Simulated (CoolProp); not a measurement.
The fluid at 401.26 K and 8.32 MPa is throttled through a valve to 3.29 MPa with no heat exchange. The same conditions are run with several fluids, on thermodynamics alone (safety and materials aside).

Model: reference Helmholtz-energy equation of state of each fluid (hexamethyldisiloxane (MM): Thol 2016; R1336mzz(Z): McLinden 2020; n-butane: Bücker 2006; 1-butene: Lemmon 2005; R123: Younglove 1994), in CoolProp.

Q: Rank hexamethyldisiloxane (MM), R1336mzz(Z), n-butane, 1-butene, R123 by temperature change (K), highest first.

A: hexamethyldisiloxane (MM) (+1.1), R123 (-0.6), R1336mzz(Z) (-1.0), n-butane (-2.8), 1-butene (-4.0)

```csv
fluid,final density (kg/m³)
hexamethyldisiloxane (MM),651
R1336mzz(Z),1060
n-butane,424
1-butene,424
R123,1170
```
